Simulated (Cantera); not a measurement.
Input: 1 mol SiHCl₃, 0.044 mol C₂H₄, 2.3 mol H₂.

Method: chemical equilibrium by Gibbs-energy minimisation in Cantera with the NASA 1993 tables (ideal gas, pure condensed phases). Candidate condensed phases: C, C₆H₆, C₇H₈, C₈H₁₈, Si, SiC; 109 gas species. Mutual solubility and eutectic melting of coexisting phases are not modelled. The tables' values for SiCl₃ are old estimates. Kinetics and transport are ignored.

Q: What condenses at these points (T in °C, P in Pa): (1175, 3200); (1275, 10000); (1125, 100); (1175, 100000); (1325, 100)?

A: 
```json
[
 {"T (°C)": "1175", "P in Pa": "3200", "condensed phases": "SiC", "Si condensed (%)": "8.8"},
 {"T (°C)": "1275", "P in Pa": "10000", "condensed phases": "SiC", "Si condensed (%)": "8.8"},
 {"T (°C)": "1125", "P in Pa": "100", "condensed phases": "SiC", "Si condensed (%)": "8.8"},
 {"T (°C)": "1175", "P in Pa": "100000", "condensed phases": "Si + SiC", "Si condensed (%)": "15.9"},
 {"T (°C)": "1325", "P in Pa": "100", "condensed phases": "SiC", "Si condensed (%)": "8.8"}
]
```
